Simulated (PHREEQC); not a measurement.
Solution (25 °C): 0.27 mol NH4HF2, 0.002 mol H2SiF6, 0.0023 mol H3PO4 and 0.0012 mol HCl per kg of water. Closed to the air; pH follows from the charge balance.

The numbers come from PHREEQC with the ion-association model, phreeqc.dat.

Each row changes one thing in this solution. This is a speciation only: nothing precipitates in the calculation.

| case | pH | ionic strength (mol/kgw) | HF (mol/kgw) | F- (mol/kgw) | HF2- (mol/kgw) | NH3 (mol/kgw) |
|---|---|---|---|---|---|---|
| as made | 2.95 | 0.273 | 0.172 | 0.160 | 0.104 | 8.41e-8 |
| H2SiF6 from 0.002 to 0.0022 mol/kgw | 2.95 | 0.274 | 0.172 | 0.160 | 0.104 | 8.37e-8 |
| temperature from 25 to 90 °C | 3.49 | 0.272 | 0.170 | [?] | 0.107 | 1.15e-5 |
| H3PO4 from 0.0023 to 0.00207 mol/kgw | 2.95 | 0.273 | 0.172 | 0.160 | 0.104 | [?] |
| diluted 100-fold with water | 3.30 | 0.00325 | 0.00222 | 0.00313 | 2.66e-5 | 2.87e-9 |
| H2SiF6 replaced by (CH3)4NF at the same molality | 2.98 | 0.273 | 0.167 | [?] | 0.105 | 8.92e-8 |
| H2SiF6 left out | 2.97 | 0.271 | 0.168 | 0.164 | 0.104 | 8.84e-8 |
| H3PO4 left out | 2.96 | 0.273 | 0.170 | 0.162 | 0.104 | 8.62e-8 |
| diluted 2-fold with water | 3.01 | 0.137 | 0.101 | 0.0958 | [?] | [?] |

**Question.** Some entries are withheld; supply them.

**Answer.** 
- temperature from 25 to 90 °C, F- (mol/kgw): 0.156
- H3PO4 from 0.0023 to 0.00207 mol/kgw, NH3 (mol/kgw): 8.43e-8
- H2SiF6 replaced by (CH3)4NF at the same molality, F- (mol/kgw): 0.165
- diluted 2-fold with water, HF2- (mol/kgw): 0.0368
- diluted 2-fold with water, NH3 (mol/kgw): 5.44e-8

At this temperature some constants are extrapolated from 25 °C, and those without enthalpy data are left unchanged. SiF6-2 is the database's only silicon fluoride.
